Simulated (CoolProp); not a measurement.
The fluid at 298.15 K and 4.38 MPa is throttled through a valve to 2.22 MPa with no heat exchange. The same conditions are run with several fluids, on thermodynamics alone (safety and materials aside).

The numbers come from the reference Helmholtz-energy equation of state of each fluid (n-undecane: Aleksandrov 2011; isopentane: Lemmon 2006; propylene glycol: Eisenbach 2021; water: Wagner 2002; cyclopropane: Polt 1992) in CoolProp. The equations of Platzer and Polt are older, rougher fits.

Rank n-undecane, isopentane, propylene glycol, water, cyclopropane by temperature change (K), highest first.

n-undecane (+0.9), isopentane (+0.8), propylene glycol (+0.7), water (+0.5), cyclopropane (+0.4)

| fluid | final density (kg/m³) |
|---|---|
| n-undecane | 737 |
| isopentane | 617 |
| propylene glycol | 1030 |
| water | 998 |
| cyclopropane | 622 |
